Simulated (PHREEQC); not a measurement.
Part of a PHREEQC output (ion-association model, phreeqc.dat) (species under 1e-09 mol/kgw left out):

```
Initial solution 1.

-----------------------------Solution composition------------------------------

	Elements           Molality       Moles

	N(-3)             1.200e-01   1.200e-01
	S(6)              1.200e-01   1.200e-01

----------------------------Description of solution----------------------------

                                       pH  =   1.438      Charge balance
                                       pe  =   4.000
    Specific Conductance (µS/cm,  45°C)  = 37643
                        Density (g/cm³)  =   0.99775
                               Volume (L)  =   1.01610
                        Activity of water  =   0.995
                 Ionic strength (mol/kgw)  =   1.873e-01
                       Mass of water (kg)  =   1.000e+00
                 Total alkalinity (eq/kg)  =  -1.200e-01
                       Temperature (°C)  =  45.00
                  Electrical balance (eq)  =   3.192e-15
 Percent error, 100*(Cat-|An|)/(Cat+|An|)  =   0.00
                               Iterations  =   9
                                  Total H  = 1.116124e+02
                                  Total O  = 5.598622e+01

----------------------------Distribution of species----------------------------

                                               Log       Log       Log    mole V
   Species          Molality    Activity  Molality  Activity     Gamma  cm³/mol

   H+              4.593e-02   3.649e-02    -1.338    -1.438    -0.100      0.00
   H2O             5.551e+01   9.953e-01     1.744    -0.002     0.000     18.19
N(-3)         1.200e-01
   NH4+            1.077e-01   7.306e-02    -0.968    -1.136    -0.169     18.59
   NH4SO4-         1.230e-02   9.114e-03    -1.910    -2.040    -0.130     42.65
   NH3             4.092e-09   4.273e-09    -8.388    -8.369     0.019     24.85
S(6)          1.200e-01
   HSO4-           7.407e-02   5.489e-02    -1.130    -1.260    -0.130     41.59
   SO4-2           3.363e-02   9.683e-03    -1.473    -2.014    -0.541     17.79
   NH4SO4-         1.230e-02   9.114e-03    -1.910    -2.040    -0.130     42.65

------------------------------Saturation indices-------------------------------

  Phase               SI** log IAP   log K(318 K,   1 atm)

  H2(g)           -10.97    -14.11   -3.13  H2
  H2O(g)           -1.03     -0.00    1.03  H2O
  NH3(g)           -9.78     -8.37    1.41  NH3
  O2(g)           -55.11    -58.12   -3.01  O2

**For a gas, SI = log10(fugacity). Fugacity = pressure * phi / 1 atm.
  For ideal gases, phi = 1.
```

What share of the N does its main species hold, and what mean charge does dissolved N carry?

NH4+ holds 90 % of the N; over all its species the charge per N is 0.79.

Precipitation was switched off in this run. Away from 25 °C the constants follow the database's enthalpies or fits; those with neither stay at their 25 °C values. Rows of some solids may be left out of the saturation table. The pe isn't typed and stays at its default of 4, so the indices of metals, sulfur and redox gases mean little. The printed conductance leaves out ions that have no diffusion coefficient in the database. Solids whose constants lack an enthalpy keep their 25 °C log K in the table.
